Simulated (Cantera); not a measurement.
# Gas-phase reforming

An isothermal, constant-pressure homogeneous reactor starts with CH4 : CO2 : H2 : N2 = 1 : 0.98 : 0.17 : 0.0057 (molar parts), at 1325 K and 11.0 bar.

Detailed kinetics in Cantera: GRI-Mech 3.0 (53 species, 325 reactions).

```json
[
 {"t (s)": "0.000100", "x CH4": "0.464", "x CO2": "0.455", "x H2": "0.0789", "x CH2CO": "<1e-12", "x CH3": "2.77e-6", "x HO2": "<1e-12", "x H2O": "5.10e-7"},
 {"t (s)": "0.000307", "x CH4": "0.464", "x CO2": "0.455", "x H2": "0.0789", "x CH2CO": "<1e-12", "x CH3": "4.35e-6", "x HO2": "<1e-12", "x H2O": "3.20e-6"},
 {"t (s)": "0.000942", "x CH4": "0.464", "x CO2": "0.455", "x H2": "0.0789", "x CH2CO": "1.77e-12", "x CH3": "4.50e-6", "x HO2": "<1e-12", "x H2O": "1.28e-5"},
 {"t (s)": "0.00289", "x CH4": "0.464", "x CO2": "0.455", "x H2": "0.0789", "x CH2CO": "1.95e-11", "x CH3": "4.68e-6", "x HO2": "<1e-12", "x H2O": "4.29e-5"},
 {"t (s)": "0.00888", "x CH4": "0.464", "x CO2": "0.454", "x H2": "0.0789", "x CH2CO": "1.96e-10", "x CH3": "5.12e-6", "x HO2": "<1e-12", "x H2O": "0.000142"},
 {"t (s)": "0.0273", "x CH4": "0.463", "x CO2": "0.454", "x H2": "0.0789", "x CH2CO": "1.79e-9", "x CH3": "5.85e-6", "x HO2": "<1e-12", "x H2O": "0.000485"},
 {"t (s)": "0.0837", "x CH4": "0.461", "x CO2": "0.453", "x H2": "0.0794", "x CH2CO": "1.17e-8", "x CH3": "6.31e-6", "x HO2": "<1e-12", "x H2O": "0.00166"},
 {"t (s)": "0.257", "x CH4": "0.454", "x CO2": "0.447", "x H2": "0.0809", "x CH2CO": "5.42e-8", "x CH3": "6.50e-6", "x HO2": "<1e-12", "x H2O": "0.00545"},
 {"t (s)": "0.788", "x CH4": "0.435", "x CO2": "0.430", "x H2": "0.0846", "x CH2CO": "2.57e-7", "x CH3": "6.94e-6", "x HO2": "<1e-12", "x H2O": "0.0180"},
 {"t (s)": "2.42", "x CH4": "0.386", "x CO2": "0.376", "x H2": "0.0844", "x CH2CO": "1.51e-6", "x CH3": "8.05e-6", "x HO2": "<1e-12", "x H2O": "0.0605"},
 {"t (s)": "7.43", "x CH4": "0.297", "x CO2": "0.266", "x H2": "0.0747", "x CH2CO": "7.85e-6", "x CH3": "9.14e-6", "x HO2": "<1e-12", "x H2O": "0.147"},
 {"t (s)": "22.8", "x CH4": "0.268", "x CO2": "0.223", "x H2": "0.0796", "x CH2CO": "9.41e-6", "x CH3": "9.33e-6", "x HO2": "<1e-12", "x H2O": "0.168"},
 {"t (s)": "70.0", "x CH4": "0.273", "x CO2": "0.203", "x H2": "0.0937", "x CH2CO": "6.06e-6", "x CH3": "8.72e-6", "x HO2": "<1e-12", "x H2O": "0.154"}
]
```
x: mole fraction; the columns are a selection and need not sum to one.

Equilibrium at this temperature and pressure: CH4 0.0242, CO2 0.00656, H2 0.486, CH2CO 8.98e-8, CH3 3.41e-7, HO2 <1e-12, H2O 0.0127 (gas phase only).
